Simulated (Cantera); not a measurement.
A closed system holds: 1 mol Si₂H₆, 0.9 mol O₃, a varied amount of H₂, at 0.000110 bar.

Equilibrium computed with Cantera from the NASA thermochemical tables; the gas is ideal and each condensed phase is pure. Candidate condensed phases: H₂O, Si, SiO₂; 18 gas species. The feed counts by its element totals alone. The tables hold silica as quartz up to 1696 K and as liquid above; real silica turns to tridymite and cristobalite and melts near 1996 K. Rates play no part.

Problem. What condenses at these points (T in K, n(H₂) in mol): (2000, 43); (1900, 68); (1500, 43); (2100, 7.1); (1600, 18)?

Solution. 
| T (K) | n(H₂) in mol | condensed phases | Si condensed (%) |
|---|---|---|---|
| 2000 | 43 | gas only | 0.0 |
| 1900 | 68 | gas only | 0.0 |
| 1500 | 43 | SiO₂ | 33.7 |
| 2100 | 7.1 | gas only | 0.0 |
| 1600 | 18 | SiO₂ | 31.0 |
